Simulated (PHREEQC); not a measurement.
Make-up at 79 °C: 130 mmol/kgw NH3, 0.00029 mmol/kgw H4SiO4 and 0.0033 mmol/kgw CO2. Closed to the air; pH follows from the charge balance.

Model: ion-association model, phreeqc.dat, run in PHREEQC.

### Question
Give the saturation index SI = log(IAP/K) of Chalcedony (SiO2), SiO2(a) (SiO2), Quartz (SiO2), before anything precipitates. Which could form?

### Answer
Chalcedony -4.19; SiO2(a) -4.87; Quartz -3.90. All of them are undersaturated. (pH 9.78.)

At this temperature some constants are extrapolated from 25 °C, and those without enthalpy data are left unchanged.
